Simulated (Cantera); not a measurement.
Predominance diagram of Cu at 700 K against the partial pressures of O2 and F2 (log10, bar). Cantera with NASA thermochemical tables; ideal gases at 1 bar, condensed phases pure. Candidates: Cu(s), CuF2(s), CuO(s), Cu2O(s). Only these pure phases compete in this equilibrium. 

**Question.** Which phase is stable at these pairs, and which metal-bearing vapour leads over it? (-4.2, -18); (-5.6, -6); (-2.8, -15); (-7.1, -6); (-21.2, 0); (0, 0); (-15.5, -12)

**Answer.** 
```
log p(O2)  log p(F2)    phase  chief vapour  log p (bar)
---------  ---------  -------  ------------  -----------
-4.2             -18  CuF2(s)          CuF2        -10.7
-5.6              -6  CuF2(s)          CuF2        -10.7
-2.8             -15  CuF2(s)          CuF2        -10.7
-7.1              -6  CuF2(s)          CuF2        -10.7
-21.2              0  CuF2(s)          CuF2        -10.7
0                  0  CuF2(s)          CuF2        -10.7
-15.5            -12  CuF2(s)          CuF2        -10.7
```
